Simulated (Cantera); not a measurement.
An adiabatic, constant-pressure homogeneous reactor starts with CH4 : O2 : N2 = 1 : 2.08 : 12.1 (molar parts), equivalence ratio 0.96, at 1248 K and 1.01 bar. Integrator tolerance rtol = 1e-08.

Model: GRI-Mech 3.0 (53 species, 325 reactions), integrated in Cantera.

**Question.** What does this change do: initial temperature 1248 to 1800 K?

**Answer.** 
| quantity | before | after |
|---|---|---|
| time of steepest temperature rise | 34.6 ms | 0.147 ms |
| temperature at 2.00 s | 2426 K | 2695 K |
| equilibrium temperature | 2426 K | 2695 K |
| x(CH4) at 2.00 s | <1e-12 (gas-phase equilibrium <1e-12) | <1e-12 (gas-phase equilibrium <1e-12) |
| x(O2) at 2.00 s | 0.0102 (gas-phase equilibrium 0.0102) | 0.0162 (gas-phase equilibrium 0.0162) |
| x(CH2CO) at 2.00 s | <1e-12 (gas-phase equilibrium <1e-12) | <1e-12 (gas-phase equilibrium <1e-12) |
| x(H2O2) at 2.00 s | 7.39e-8 (gas-phase equilibrium 7.39e-8) | 1.41e-7 (gas-phase equilibrium 1.41e-7) |
| x(CH2O) at 2.00 s | 2.56e-11 (gas-phase equilibrium 2.56e-11) | 1.32e-10 (gas-phase equilibrium 1.32e-10) |
| x(OH) at 2.00 s | 0.00589 (gas-phase equilibrium 0.00589) | 0.0138 (gas-phase equilibrium 0.0138) |
